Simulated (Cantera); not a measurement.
# Dilute partial oxidation

An isothermal, constant-pressure homogeneous reactor starts with C2H6 : O2 : N2 = 0.014 : 0.01 : 1 (molar parts), equivalence ratio 4.9, at 1175 K and 750 Torr.

Detailed kinetics in Cantera: GRI-Mech 3.0 (53 species, 325 reactions). GRI-Mech 3.0 stops at C3 and has no aromatics, soot or wall deposition, so with more carbon than oxygen in the feed, carbon stays in small species such as C2H2 where larger ones or solid carbon would form.

```
t (s)       x C2H6      x O2    x C2H2      x NO     x CO2    x CH3     x HCO
--------  --------  --------  --------  --------  --------  -------  --------
1.00e-6     0.0137   0.00977    <1e-12    <1e-12    <1e-12  1.31e-8    <1e-12
5.23e-6     0.0137   0.00977    <1e-12    <1e-12    <1e-12  6.84e-8    <1e-12
2.73e-5     0.0137   0.00977    <1e-12    <1e-12    <1e-12  3.49e-7    <1e-12
0.000143    0.0137   0.00977    <1e-12    <1e-12  9.85e-12  1.60e-6    <1e-12
0.000748    0.0136   0.00976   1.30e-9    <1e-12   1.74e-9  3.29e-6  4.19e-11
0.00391     0.0121   0.00946   1.95e-6    <1e-12   2.04e-7  7.02e-6   1.61e-8
0.0205    0.000521   0.00193  0.000746  5.74e-10  0.000165  2.40e-5   9.79e-8
0.107      5.52e-5  0.000161   0.00214  3.41e-10  0.000253  3.05e-6   1.37e-9
0.559      1.59e-5   2.32e-5   0.00313  2.64e-10  0.000271  5.88e-7  4.79e-11
2.93       7.80e-6   1.96e-6   0.00392  2.43e-10  0.000288  2.08e-7  6.38e-12
15.3       5.13e-6   2.47e-9   0.00450  1.99e-10  0.000333  1.53e-7  4.08e-12
80.0       4.81e-6    <1e-12   0.00449  7.10e-11  0.000526  1.51e-7  3.74e-12
```
x: mole fraction; the columns are a selection and need not sum to one.

Equilibrium at this temperature and pressure: C2H6 3.35e-7, O2 <1e-12, C2H2 0.000101, NO <1e-12, CO2 4.16e-8, CH3 5.26e-8, HCO 3.37e-12 (gas phase only).
